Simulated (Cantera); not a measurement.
A closed system holds: 1 mol FeS, a varied amount of H2S, 0.74 mol O2, held at 10.0 mbar.

These are equilibrium values from Cantera (NASA tables, ideal gas, pure condensed phases), not measurements of a reactor. Candidate condensed phases: Fe, FeO, Fe(OH)2, Fe(OH)3, FeS, FeSO4, FeS2, Fe2O3, Fe2(SO4)3, Fe3O4, H2O, H2SO4, S; 22 gas species. Metal and sulfide melt together well below either melting point, which pure phases cannot show. Mutual solubility and eutectic melting of coexisting phases are not modelled. The tables' stoichiometric FeO is somewhat more stable than real wüstite, so its field is too wide. FeO, FeS: taken at fixed stoichiometry. The numbers say what is thermodynamically allowed, not how fast it happens.

Stable condensed phases, one row left out:

```
T in °C \ n(H2S) in mol
         0.17 0.24  0.3 0.37 0.43 0.49 0.56 0.62 0.69 0.75 0.82 0.88 0.95
   1327     A    A    A    A    A    A    A    A    A    A    A    A    A
   1302     A    A    A    A    A    A    A    A    A    A    A    A    A
   1277     A    A    A    A    A    A    A    A    A    A    A    A    A
   1252     A    A    A    A    A    A    A    A    A    A    A    A    A
   1227     A    A    A    A    A    A    A    A    A    A    A    A    A
   1202     A    A    A    A    A    A    A    A    A    A    A    A    A
   1152     A    A    A    A    A    A    A    A    A    A    A    A    B
   1127     A    A    A    A    A    A    A    A    A    A    A    B    B
   1102     A    A    A    A    A    A    A    A    A    A    B    B    B
```

A: FeO + FeS; B: FeS.

**Question.** Give the row for 1177 °C.

**Answer.** 0.17: FeO + FeS; 0.24: FeO + FeS; 0.3: FeO + FeS; 0.37: FeO + FeS; 0.43: FeO + FeS; 0.49: FeO + FeS; 0.56: FeO + FeS; 0.62: FeO + FeS; 0.69: FeO + FeS; 0.75: FeO + FeS; 0.82: FeO + FeS; 0.88: FeO + FeS; 0.95: FeS.
